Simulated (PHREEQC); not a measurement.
0.019 g of hydrous ferric oxide (600 m²/g; 0.2 weak and 0.005 strong sites per Fe, Dzombak-Morel constants, diffuse double layer) in 1 kg of water with 0.1 mol/kgw of an inert sodium salt and 0.011 mmol/kgw NaAsO2, at 25 °C; the pH is set by adding NaOH or the inert anion's acid. No oxygen is let in. No CO2 enters from the air. Nothing may precipitate in this run.

Equilibrium calculation in PHREEQC: ion-association model, wateq4f.dat.

Predict surface charge σ (C/m²) at pH = 4.67, 6.67, 8, 10, 11.33.


| pH | surface charge σ (C/m²) |
|---|---|
| 4.67 | 0.224 |
| 6.67 | 0.059 |
| 8 | 0.004 |
| 10 | -0.090 |
| 11.33 | -0.228 |
